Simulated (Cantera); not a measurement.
Feed: 1 mol C2H4, 1.6 mol O2, a varied amount of N2, equilibrated at 625 °C and 1.00 bar.

Cantera equilibrium calculation (NASA polynomials, part measured and part estimated; ideal gas, pure solids and liquids). Candidate condensed phases: C, C6H6, C7H8, C8H18, H2O; 136 gas species. Rates play no part.

x: gas mole fraction; n: condensed amount in mol.

```json
[
 {"n(N2) (mol)": "2.8", "x N2": "0.427", "x H2": "0.202", "x CO": "0.150", "x CO2": "0.131", "x H2O": "0.0764", "x CH4": "0.0131", "n C(graphite)": "0.0739"},
 {"n(N2) (mol)": "7.3", "x N2": "0.652", "x H2": "0.130", "x CO": "0.102", "x CO2": "0.0721", "x H2O": "0.0396", "x CH4": "0.00455", "n C(graphite)": "0"},
 {"n(N2) (mol)": "12", "x N2": "0.753", "x H2": "0.0944", "x CO": "0.0739", "x CO2": "0.0497", "x H2O": "0.0274", "x CH4": "0.00183", "n C(graphite)": "0"},
 {"n(N2) (mol)": "16", "x N2": "0.802", "x H2": "0.0765", "x CO": "0.0598", "x CO2": "0.0394", "x H2O": "0.0217", "x CH4": "0.000993", "n C(graphite)": "0"},
 {"n(N2) (mol)": "21", "x N2": "0.841", "x H2": "0.0617", "x CO": "0.0482", "x CO2": "0.0313", "x H2O": "0.0173", "x CH4": "0.000530", "n C(graphite)": "0"},
 {"n(N2) (mol)": "25", "x N2": "0.863", "x H2": "0.0535", "x CO": "0.0418", "x CO2": "0.0269", "x H2O": "0.0148", "x CH4": "0.000346", "n C(graphite)": "0"},
 {"n(N2) (mol)": "30", "x N2": "0.883", "x H2": "[?]", "x CO": "[?]", "x CO2": "[?]", "x H2O": "[?]", "x CH4": "[?]", "n C(graphite)": "0"},
 {"n(N2) (mol)": "34", "x N2": "0.895", "x H2": "0.0410", "x CO": "0.0320", "x CO2": "0.0205", "x H2O": "0.0113", "x CH4": "0.000158", "n C(graphite)": "0"},
 {"n(N2) (mol)": "39", "x N2": "0.907", "x H2": "[?]", "x CO": "[?]", "x CO2": "[?]", "x H2O": "[?]", "x CH4": "[?]", "n C(graphite)": "0"},
 {"n(N2) (mol)": "43", "x N2": "0.915", "x H2": "0.0333", "x CO": "0.0260", "x CO2": "0.0165", "x H2O": "0.00911", "x CH4": "8.46e-5", "n C(graphite)": "0"}
]
```

Task: Complete the blanks.

Result: 
- 30, x H2: 0.0458
- 30, x CO: 0.0357
- 30, x CO2: 0.0229
- 30, x H2O: 0.0126
- 30, x CH4: 0.000219
- 39, x H2: 0.0363
- 39, x CO: 0.0284
- 39, x CO2: 0.0181
- 39, x H2O: 0.00996
- 39, x CH4: 0.000110
